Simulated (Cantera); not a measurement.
Charge: 1 mol c-C4F8, 0.63 mol F2, 0.18 mol H2, at 3052 °C and 0.00133 bar.

Equilibrium computed with Cantera from the NASA thermochemical tables; the gas is ideal and each condensed phase is pure. Candidate condensed phases: C, C6H6, C7H8, C8H18; 95 gas species. The feed counts by its element totals alone. The numbers say what is thermodynamically allowed, not how fast it happens.

Base state: F 0.743, C 0.126, C3 0.0446, CF 0.0320, C2 0.0237, H 0.0189, HF 0.0117, CF2 0.000213 (mole fractions); condensed: gas only.

What changes in the equilibrium state with this change: temperature from 3052 °C to 3150 °C?


```json
[
 {"species": "F", "before": "0.743", "after": "0.724"},
 {"species": "C", "before": "0.126", "after": "0.171"},
 {"species": "C3", "before": "0.0446", "after": "0.0281"},
 {"species": "HF", "before": "0.0117", "after": "0.00721"},
 {"species": "CF", "before": "0.0320", "after": "0.0238"},
 {"species": "H", "before": "0.0189", "after": "0.0221"},
 {"species": "C2", "before": "0.0237", "after": "0.0233"},
 {"species": "C5", "before": "8.25e-5", "after": "2.79e-5"},
 {"species": "CF2", "before": "0.000213", "after": "8.97e-5"},
 {"species": "C4", "before": "7.14e-5", "after": "3.67e-5"},
 {"species": "C2H", "before": "2.97e-5", "after": "2.07e-5"}
]
```

What changes in the equilibrium state with this change: pressure from 0.00133 bar to 0.110 bar?


```csv
species,before,after
F,0.743,0.673
CF,0.0320,0.140
CF2,0.000213,0.0696
C,0.126,0.00736
H,0.0189,0.000812
C2,0.0237,0.00669
HF,0.0117,0.0377
C3,0.0446,0.0608
CF3,7.58e-9,0.000185
CF4,<1e-9,1.01e-5
C2F2,5.60e-8,8.85e-5
```

What changes in the equilibrium state with this change: temperature from 3052 °C to 1125 °C?


| species | before | after |
|---|---|---|
| CF4 | <1e-9 | 0.860 |
| HF | 0.0117 | 0.139 |
| CF2 | 0.000213 | 0.000212 |
| F | 0.743 | 4.29e-5 |
| C | 0.126 | <1e-9 |
| C3 | 0.0446 | <1e-9 |
| C2 | 0.0237 | <1e-9 |
| H | 0.0189 | <1e-9 |
| CF | 0.0320 | 2.64e-9 |
| C5 | 8.25e-5 | <1e-9 |
| C4 | 7.14e-5 | <1e-9 |
| C(graphite), mol | 0 | 1.77 |
Gases not in the tables: C2F6 and larger saturated fluorocarbons.
